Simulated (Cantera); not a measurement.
An adiabatic, constant-pressure homogeneous reactor starts with CH₃OH : O₂ : N₂ : CO₂ = 1 : 0.714 : 2.69 : 1.2 (molar parts), equivalence ratio 2.1, at 1350 K and 27.0 bar. Integrator tolerance rtol = 1e-08.

Model: GRI-Mech 3.0 (53 species, 325 reactions), integrated in Cantera. GRI-Mech 3.0 was tuned for natural gas; its chemistry of methanol as a main component is partial and can be far from experiment. The pressure lies above the range GRI-Mech 3.0 was tuned for (to about 10 atm).

### Question
What does this change do: CH3OH 1 to 0.6 parts?

### Answer
```
quantity                                                              before                                      after
---------------------------------  -----------------------------------------  -----------------------------------------
time of steepest temperature rise                                    72.6 µs                                    83.0 µs
temperature at 1.00 s                                                 2190 K                                     2492 K
equilibrium temperature                                               2190 K                                     2492 K
x(CH₃OH) at 1.00 s                 1.15e-11 (gas-phase equilibrium 1.17e-11)      <1e-12 (gas-phase equilibrium <1e-12)
x(O₂) at 1.00 s                      8.26e-7 (gas-phase equilibrium 8.26e-7)  0.000813 (gas-phase equilibrium 0.000813)
x(CO₂) at 1.00 s                         0.145 (gas-phase equilibrium 0.145)        0.254 (gas-phase equilibrium 0.254)
x(CH₂CO) at 1.00 s                 3.28e-12 (gas-phase equilibrium 3.50e-12)      <1e-12 (gas-phase equilibrium <1e-12)
x(H₂O₂) at 1.00 s                    3.69e-9 (gas-phase equilibrium 3.69e-9)    2.07e-7 (gas-phase equilibrium 2.07e-7)
```
